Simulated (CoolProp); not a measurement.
The fluid at 293.15 K and 0.216 MPa is compressed adiabatically to 0.741 MPa with isentropic efficiency 0.6. The same conditions are run with several fluids, on thermodynamics alone (safety and materials aside).

Computed with CoolProp (reference Helmholtz-energy equation of state of each fluid (R124: de Vries 1995; dimethyl ether: Wu 2011; R13: Platzer 1990; CHF3 (R23): Penoncello 2003; fluoroethane (R161): Wu 2012)). The equations of Platzer and Polt are older, rougher fits.

Task: Rank R124, dimethyl ether, R13, CHF3 (R23), fluoroethane (R161) by work (kJ/kg), highest first.

Result: dimethyl ether (111), fluoroethane (R161) (108), CHF3 (R23) (77.3), R13 (50.3), R124 (35.1)

| fluid | final temperature (K) | final density (kg/m³) |
|---|---|---|
| R124 | 346.4 | 40.1 |
| dimethyl ether | 369.9 | 11.9 |
| R13 | 370.1 | 26.0 |
| CHF3 (R23) | 392.8 | 16.2 |
| fluoroethane (R161) | 377.3 | 12.0 |
